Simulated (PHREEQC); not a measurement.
A solution holds 0.011 mol SrCl2, 0.022 mol CO2 and 0.0025 mol MgSO4 per kg of water, at 20 °C. Closed to the air; pH follows from the charge balance.

The numbers come from PHREEQC with the ion-association model, phreeqc.dat.

No solid was allowed to form.

Order these S species by the share of S that they hold, largest first: SrSO4, HSO4-, MgSO4, SO4-2.

SO4-2 (63 %), SrSO4 (29 %), MgSO4 (7.5 %), HSO4- (0.32 %)

The pH is 4.01 and the ionic strength 0.0394 mol/kgw. Examples of supersaturated solids here: Celestite. Others may be too. Complexes and solids missing from the database can't appear.
